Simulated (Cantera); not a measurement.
A perfectly stirred reactor is fed with C2H6 : O2 : N2 = 1 : 7.29 : 27.4 (molar parts), equivalence ratio 0.48, at 3.95 atm; it is adiabatic with a 723 K inlet, and is followed from long to short residence time, starting on the burning branch (τ in s: 0.02, 0.0081, 0.0032, 0.0013, 0.00051, 0.0002, 8e-05, 3.2e-05, 1.3e-05).

Cantera simulation using GRI-Mech 3.0 (53 species, 325 reactions); the numbers are that mechanism's predictions, not measurements.

Task: What does this change do: O2 7.29 to 5.5 parts?

Result: 
```csv
quantity,before,after
"blow-out, bracketed by the residence times tried","burning at 80.0 µs, out at 32.0 µs","burning at 80.0 µs, out at 32.0 µs"
x(C2H6) at τ = 20.0 ms,2.01e-6,1.66e-6
x(O2) at τ = 20.0 ms,0.105,0.0581
x(H2O) at τ = 20.0 ms,0.0824,0.0865
x(NO) at τ = 20.0 ms,1.63e-5,2.85e-5
x(O) at τ = 20.0 ms,0.000106,0.000120
x(C2H6) at τ = 0.510 ms,2.67e-5,2.28e-5
x(O2) at τ = 0.510 ms,0.106,0.0601
x(H2O) at τ = 0.510 ms,0.0807,0.0844
x(NO) at τ = 0.510 ms,6.56e-6,1.26e-5
x(O) at τ = 0.510 ms,0.000817,0.000898
```
